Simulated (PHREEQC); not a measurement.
0.79 g of hydrous ferric oxide (600 m²/g; 0.2 weak and 0.005 strong sites per Fe, Dzombak-Morel constants, diffuse double layer) in 1 kg of water with 0.1 mol/kgw of an inert sodium salt and 2.4e-06 mol ZnSO4, 2.5e-06 mol ZnCl2 and 0.0016 mol NaAsO2, at 25 °C; the pH is set by adding NaOH or the inert anion's acid. The system is closed to oxygen. The system is closed to CO2. Precipitation was switched off in this run.

Base run: PHREEQC, ion-association model, wateq4f.dat. Each further column changes one thing. The table gives surface charge σ (C/m²).

| pH | base | background salt from 0.1 to 0.01 mol/kgw |
|---|---|---|
| 4 | 0.120 | [?] |
| 4.75 | 0.084 | 0.055 |
| 5.5 | 0.058 | [?] |
| 6.25 | 0.038 | 0.023 |
| 7 | 0.021 | [?] |
| 7.75 | 0.007 | [?] |
| 8.5 | -0.006 | [?] |
| 9.25 | -0.022 | [?] |
| 10 | -0.052 | [?] |

Problem. What belongs in the gaps?

Solution. 
- 4, background salt from 0.1 to 0.01 mol/kgw: 0.078
- 5.5, background salt from 0.1 to 0.01 mol/kgw: 0.037
- 7, background salt from 0.1 to 0.01 mol/kgw: 0.012
- 7.75, background salt from 0.1 to 0.01 mol/kgw: 0.004
- 8.5, background salt from 0.1 to 0.01 mol/kgw: -0.003
- 9.25, background salt from 0.1 to 0.01 mol/kgw: -0.012
- 10, background salt from 0.1 to 0.01 mol/kgw: -0.027
